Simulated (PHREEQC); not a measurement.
Solution (45 °C): 5.9 mmol/kgw LiOH, 0.0011 mmol/kgw H4SiO4 and 4.1 mmol/kgw (CH3)4NCl. Closed to the air; pH follows from the charge balance.

Model: ion-association model, wateq4f.dat, run in PHREEQC.

### Question
Give the saturation index SI = log(IAP/K) of SiO2(a) (SiO2), Chalcedony (SiO2), Quartz (SiO2), before anything precipitates. Which could form?

### Answer
SiO2(a) -5.04; Chalcedony -4.26; Quartz -3.89. All of them are undersaturated. (pH 11.13.)

(CH3)4N+ isn't in the database: it is added as a free cation with an ion size of 4 Å. At this temperature some constants are extrapolated from 25 °C, and those without enthalpy data are left unchanged.

A positive SI says that a solid can form, not how fast.
